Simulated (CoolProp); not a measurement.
Vapour-liquid equilibrium of R134a (1) + CF3OCH3 (HFE-143m) (2) at 248.2 K; x and y are mole fractions of (1).

Computed with CoolProp (multi-fluid Helmholtz-energy mixture model, Tillner-Roth 1994 and Akasaka 2012; pair parameters Bell 2016).

```tsv
x	bubble pressure, mixture model (kPa)	bubble pressure, Raoult's law (kPa)	y, mixture model	y, Raoult's law
0.05	96.40	95.95	0.059	0.056
0.15	98.24	97.08	0.172	0.165
0.25	99.85	98.20	0.278	0.271
0.35	101.3	99.33	0.379	0.376
0.45	102.5	100.5	0.477	0.478
0.55	103.6	101.6	0.573	0.577
0.65	104.5	102.7	0.668	0.675
0.75	105.3	103.8	0.762	0.770
0.85	105.9	105.0	0.857	0.864
0.95	106.4	106.1	0.952	0.955
```

The largest gap from Raoult's law is +2.0 % in bubble pressure, at x = 0.45. No azeotrope shows between x = 0.05 and 0.95.

The pair parameters rest on a limited set of measurements; away from them the model extrapolates.
